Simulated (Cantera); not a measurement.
What does this Cantera script print?

```python
import numpy as np
import cantera as ct

gas_names = [...]  # 118 gases of nasa_gas.yaml made of C, Cl, F, H
cond_names = """
    C(gr) C6H6(L) C7H8(L) C8H18(L),n-octa
""".split()


# ... load() reads the species with a 1 bar reference pressure and builds the phases ...
atoms = {
    'CF4': {'C': 1, 'F': 4},
    'H2': {'H': 2},
    'HCl': {'H': 1, 'CL': 1},
}
top_T = {'C(gr)': 4500}  # K; cautious upper limits of use, not melting points


# ... equilibrate(T, P, feed) seeds the gas with the atoms and calls Mixture.equilibrate('TP', solver="vcs", rtol=1e-11, max_steps=5000) ...
results = []
T = 2125  # K
P = 100000  # Pa
for m in [1.2, 1.5, 2, 2.6, 3.3, 4.3, 5.5, 7.1, 9.2, 12, 15]:
    feed = {'CF4': 1, 'H2': m, 'HCl': 0.25}  # mol
    mix = equilibrate(T, P, feed)
    results.append((T, P, feed, dict(zip(mix.species_names, mix.species_moles))))
    x = sorted(zip(gas.X, gas.species_names), reverse=True)
    print(f"T = {T:g} K  P = {P:g} Pa  n(H2) = {m:g} mol  gas = {mix.phase_moles(0):.4g} mol")
    print("   x: " + "  ".join(f"{s} {v:.3e}" for v, s in x if v > 1e-06))
    print("   condensed (mol): " + ("  ".join(f"{mix.phase(i).name} {mix.phase_moles(i):.4g}"
          for i in range(1, mix.n_phases) if mix.phase_moles(i) > 1e-12) or "none"))
```

Result:

```
T = 2125 K  P = 100000 Pa  n(H2) = 1.2 mol  gas = 3.202 mol
   x: HF 8.080e-01  CF4 1.034e-01  CL 5.300e-02  HCL 1.968e-02  CF2 9.478e-03  CL2 2.097e-03  F 1.966e-03  CF3 1.171e-03  CCLF3 1.055e-03  CLF 1.382e-04  CHF3 3.238e-05  CF 1.628e-05  CCL2F2 6.933e-06  H2F2 4.699e-06  H 3.592e-06  C2CL2 2.905e-06  C2F4 1.643e-06
   condensed (mol): C(gr) 0.6313
T = 2125 K  P = 100000 Pa  n(H2) = 1.5 mol  gas = 3.641 mol
   x: HF 8.716e-01  CF4 5.201e-02  CL 4.414e-02  HCL 2.099e-02  CF2 6.723e-03  F 1.656e-03  CL2 1.454e-03  CF3 6.997e-04  CCLF3 5.246e-04  CLF 9.696e-05  CHF3 2.478e-05  CF 1.372e-05  H2F2 5.469e-06  H 4.602e-06  CCL2F2 3.410e-06  C2CL2 2.014e-06  H2 1.606e-06…
   condensed (mol): C(gr) 0.7815
T = 2125 K  P = 100000 Pa  n(H2) = 2 mol  gas = 4.258 mol
   x: HF 9.393e-01  HCL 5.516e-02  CL 3.532e-03  H2 1.732e-03  H 1.511e-04  F 5.435e-05  CL2 9.311e-06  CF2 7.240e-06  H2F2 6.352e-06  C2H2,acetylene 2.902e-06
   condensed (mol): C(gr) 0.9999
T = 2125 K  P = 100000 Pa  n(H2) = 2.6 mol  gas = 4.854 mol
   x: HF 8.240e-01  H2 1.230e-01  HCL 5.111e-02  H 1.273e-03  CL 3.884e-04  C2H2,acetylene 2.060e-04  F 5.659e-06  H2F2 4.888e-06  CH4 4.702e-06
   condensed (mol): C(gr) 0.998
T = 2125 K  P = 100000 Pa  n(H2) = 3.3 mol  gas = 5.555 mol
   x: HF 7.200e-01  H2 2.328e-01  HCL 4.475e-02  H 1.752e-03  C2H2,acetylene 3.902e-04  CL 2.471e-04  CH4 1.686e-05  H2F2 3.732e-06  F 3.593e-06  CH3 2.463e-06
   condensed (mol): C(gr) 0.9955
T = 2125 K  P = 100000 Pa  n(H2) = 4.3 mol  gas = 6.557 mol
   x: HF 6.100e-01  H2 3.491e-01  HCL 3.795e-02  H 2.146e-03  C2H2,acetylene 5.850e-04  CL 1.712e-04  CH4 3.790e-05  CH3 4.522e-06  H2F2 2.679e-06  F 2.486e-06
   condensed (mol): C(gr) 0.992
T = 2125 K  P = 100000 Pa  n(H2) = 5.5 mol  gas = 7.759 mol
   x: HF 5.155e-01  H2 4.490e-01  HCL 3.209e-02  H 2.433e-03  C2H2,acetylene 7.524e-04  CL 1.276e-04  CH4 6.271e-05  CH3 6.597e-06  H2F2 1.913e-06  F 1.852e-06  C2H4 1.180e-06
   condensed (mol): C(gr) 0.9877
T = 2125 K  P = 100000 Pa  n(H2) = 7.1 mol  gas = 9.362 mol
   x: H2 5.424e-01  HF 4.273e-01  HCL 2.661e-02  H 2.674e-03  C2H2,acetylene 9.088e-04  CL 9.626e-05  CH4 9.148e-05  CH3 8.757e-06  C2H4 1.721e-06  F 1.397e-06  H2F2 1.314e-06
   condensed (mol): C(gr) 0.982
T = 2125 K  P = 100000 Pa  n(H2) = 9.2 mol  gas = 11.47 mol
   x: H2 6.253e-01  HF 3.489e-01  HCL 2.173e-02  H 2.871e-03  C2H2,acetylene 1.048e-03  CH4 1.216e-04  CL 7.322e-05  CH3 1.084e-05  C2H4 2.287e-06  F 1.062e-06
   condensed (mol): C(gr) 0.9743
T = 2125 K  P = 100000 Pa  n(H2) = 12 mol  gas = 14.27 mol
   x: H2 6.978e-01  HF 2.803e-01  HCL 1.746e-02  H 3.033e-03  C2H2,acetylene 1.169e-03  CH4 1.514e-04  CL 5.570e-05  CH3 1.278e-05  C2H4 2.849e-06
   condensed (mol): C(gr) 0.9641
T = 2125 K  P = 100000 Pa  n(H2) = 15 mol  gas = 17.27 mol
   x: H2 7.494e-01  HF 2.316e-01  HCL 1.443e-02  H 3.144e-03  C2H2,acetylene 1.256e-03  CH4 1.747e-04  CL 4.441e-05  CH3 1.422e-05  C2H4 3.286e-06
   condensed (mol): C(gr) 0.9531
```

Equilibrium computed with Cantera from the NASA thermochemical tables; the gas is ideal and each condensed phase is pure. Gases not in the tables: C2F6 and larger saturated fluorocarbons.
